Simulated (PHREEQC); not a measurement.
1.5 g of hydrous ferric oxide (600 m²/g; 0.2 weak and 0.005 strong sites per Fe, Dzombak-Morel constants, diffuse double layer) in 1 kg of water with 0.3 mol/kgw of an inert sodium salt and 0.00018 mol NaF, at 25 °C; the pH is set by adding NaOH or the inert anion's acid. Oxygen is held at 0.21 atm. CO2 from the air is kept out. Nothing may precipitate in this run.

Base run: PHREEQC, ion-association model, wateq4f.dat. Each further column changes one thing. The table gives surface charge σ (C/m²).

```
pH     base  background salt from 0.3 to 0.03 mol/kgw  oxide from 1.5 to 7.5 g/kgw  0.0026 mol/kgw CuSO4 added
---  ------  ----------------------------------------  ---------------------------  --------------------------
3     0.353                                     0.333                        0.364                       0.148
4     0.334                                     0.259                        0.346                       0.146
4.5   0.305                                     0.203                        0.316                       0.145
5.5   0.202                                     0.105                        0.209                       0.158
6     0.148                                     0.070                        0.153                       0.163
7     0.064                                     0.027                        0.065                       0.162
8     0.006                                     0.002                        0.006                       0.149
8.5  -0.021                                    -0.008                       -0.021                       0.121
9.5  -0.087                                    -0.038                       -0.088                       0.041
10   -0.132                                    -0.062                       -0.132                       0.008
11   -0.244                                    -0.138                       -0.245                      -0.063
```

The oxide is taken as insoluble; below pH 4 it would dissolve. In at least one series the solution becomes supersaturated in solids that the run did not let form, among them Tenorite, Brochantite, Antlerite. The database's constant for dissolved Cu(OH)2 is higher than later reviews accept.
